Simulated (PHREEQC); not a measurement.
Part of a PHREEQC output (ion-association model, phreeqc.dat) (species under 1e-09 mol/kgw left out):

```
Initial solution 1.

-----------------------------Solution composition------------------------------

	Elements           Molality       Moles

	C(4)              3.130e-04   3.130e-04  Equilibrium with CO2(g)
	Cu(2)             7.300e-02   7.300e-02
	K                 3.900e-02   3.900e-02
	N(5)              1.460e-01   1.460e-01
	S(6)              1.270e-01   1.270e-01

----------------------------Description of solution----------------------------

                                       pH  =   0.988      Charge balance
                                       pe  =   4.000
    Specific Conductance (µS/cm,  25°C)  = 52828
                        Density (g/cm³)  =   1.01710
                               Volume (L)  =   1.01037
                        Activity of water  =   0.992
                 Ionic strength (mol/kgw)  =   3.631e-01
                       Mass of water (kg)  =   1.000e+00
                 Total alkalinity (eq/kg)  =  -2.150e-01
                       Total CO2 (mol/kg)  =   3.130e-04
                       Temperature (°C)  =  25.00
                  Electrical balance (eq)  =  -2.252e-13
 Percent error, 100*(Cat-|An|)/(Cat+|An|)  =  -0.00
                               Iterations  =  12
                                  Total H  = 1.112274e+02
                                  Total O  = 5.645284e+01

----------------------------Distribution of species----------------------------

                                               Log       Log       Log    mole V
   Species          Molality    Activity  Molality  Activity     Gamma  cm³/mol

   H+              1.326e-01   1.028e-01    -0.877    -0.988    -0.110      0.00
   H2O             5.551e+01   9.915e-01     1.744    -0.004     0.000     18.07
C(4)          3.130e-04
   CO2             3.130e-04   3.403e-04    -3.505    -3.468     0.036     34.43
   CuHCO3+         1.529e-08   1.117e-08    -7.816    -7.952    -0.136     (0)
   HCO3-           2.055e-09   1.459e-09    -8.687    -8.836    -0.149     26.06
   (CO2)2          1.955e-09   2.125e-09    -8.709    -8.673     0.036     68.87
Cu(2)         7.300e-02
   Cu+2            5.572e-02   1.528e-02    -1.254    -1.816    -0.562    -25.56
   CuSO4           1.728e-02   1.879e-02    -1.762    -1.726     0.036     13.09
   CuHCO3+         1.529e-08   1.117e-08    -7.816    -7.952    -0.136     (0)
   CuOH+           2.187e-09   1.473e-09    -8.660    -8.832    -0.172     (0)
K             3.900e-02
   K+              3.751e-02   2.501e-02    -1.426    -1.602    -0.176      9.47
   KSO4-           1.490e-03   1.058e-03    -2.827    -2.975    -0.149     34.64
N(5)          1.460e-01
   NO3-            1.460e-01   9.365e-02    -0.836    -1.028    -0.193     30.06
S(6)          1.270e-01
   HSO4-           8.239e-02   6.021e-02    -1.084    -1.220    -0.136     40.78
   SO4-2           2.583e-02   6.023e-03    -1.588    -2.220    -0.632     16.67
   CuSO4           1.728e-02   1.879e-02    -1.762    -1.726     0.036     13.09
   KSO4-           1.490e-03   1.058e-03    -2.827    -2.975    -0.149     34.64

------------------------------Saturation indices-------------------------------

  Phase               SI** log IAP   log K(298 K,   1 atm)

  CO2(g)           -2.00     -3.47   -1.47  CO2	 Pressure   0.0 atm, phi 1.000
  H2(g)           -10.02    -13.13   -3.10  H2
  H2O(g)           -1.51     -0.00    1.50  H2O
  O2(g)           -63.24    -66.14   -2.89  O2

**For a gas, SI = log10(fugacity). Fugacity = pressure * phi / 1 atm.
  For ideal gases, phi = 1.
```

What share of the Cu does its main species hold, and what mean charge does dissolved Cu carry?

Cu+2 holds 76 % of the Cu; over all its species the charge per Cu is 1.53.

This is a speciation only: nothing precipitates in the calculation. Rows of some solids may be left out of the saturation table. The pe isn't typed and stays at its default of 4, so the indices of metals, sulfur and redox gases mean little.
